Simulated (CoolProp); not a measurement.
Values from CoolProp's reference Helmholtz-energy equation of state, Akasaka 2012.

Q: Give the vapour pressure (MPa), liquid density (kg/m³), vapour density (kg/m³), enthalpy of vaporisation (kJ/kg) of saturated CF3OCH3 (HFE-143m) at 298.7, 309.1, 340.6 K.

A: 
```csv
T (K),p (MPa),liquid density (kg/m³),vapour density (kg/m³),enthalpy of vaporisation (kJ/kg)
298.7,0.584,1090,27.9,177
309.1,0.782,1050,37.6,168
340.6,1.69,922,88.3,132
```
